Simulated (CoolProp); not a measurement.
A single-stage vapour-compression cycle with the fluid: evaporating at 262.15 K (dew point), condensing at 330.15 K (bubble point), superheat 2 K, subcooling 2 K, compressor efficiency 0.7, no pressure losses. The same conditions are run with several fluids, on thermodynamics alone (safety and materials aside).

Model: reference Helmholtz-energy equation of state of each fluid (hydrogen sulfide: Lemmon 2006; R365MFC: Lemmon 2016; carbonyl sulfide: Lemmon 2006; R21: Platzer 1990; R143a: Lemmon and Jacobsen 2000; 1-butene: Lemmon 2005), in CoolProp. The equations of Platzer and Polt are older, rougher fits.

```csv
fluid,cooling COP,pressure ratio,discharge temperature (K),refrigerating effect (kJ/kg),volumetric capacity (kJ/m³)
hydrogen sulfide,1.89,5.57,450.4,334,4200
R365MFC,___,17.3,332.7,122,86.0
carbonyl sulfide,1.95,5.68,415.3,191,2620
R21,2.17,11.0,404.1,182,380
R143a,___,6.22,354.7,90.4,___
1-butene,2.00,8.43,353.4,247,551
```

Question: Fill in the missing entries.

Answer: 
- R365MFC, cooling COP: 1.93
- R143a, cooling COP: 1.49
- R143a, volumetric capacity (kJ/m³): 1710
